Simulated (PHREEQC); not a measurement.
Predominance of Cu at 25 °C: total Cu 4e-06 mol/kgw, Br 0.0014, in an inert sodium salt; pH is set by adding NaOH or an inert acid, and the ionic strength runs from 0.0052 to 0.14 mol/kgw over the map. No CO2 enters from the air. The second axis is pe, inside the stability field of water, with full redox equilibrium. Solids allowed: Tenorite, CuMetal, Cuprite, CuBr. Others were left out.  Each point names the form that holds most of the Cu.

The numbers come from PHREEQC with the ion-association model, wateq4f.dat.

Task: Which form predominates at each of these points? (1) pH 8, pe -2.5 (Eh -0.15 V); (2) pH 2, pe 14 (Eh 0.83 V); (3) pH 8, pe 8 (Eh 0.47 V); (4) pH 9, pe -7 (Eh -0.41 V); (5) pH 9, pe 0.5 (Eh 0.03 V).

Result: (1) CuMetal (solid); (2) Cu+2; (3) Tenorite (solid); (4) CuMetal (solid); (5) Cuprite (solid).

Phases and species missing from the database can't appear, and slow reactions may keep a real system off this map.  Bromine and chlorine redox is not in the database.
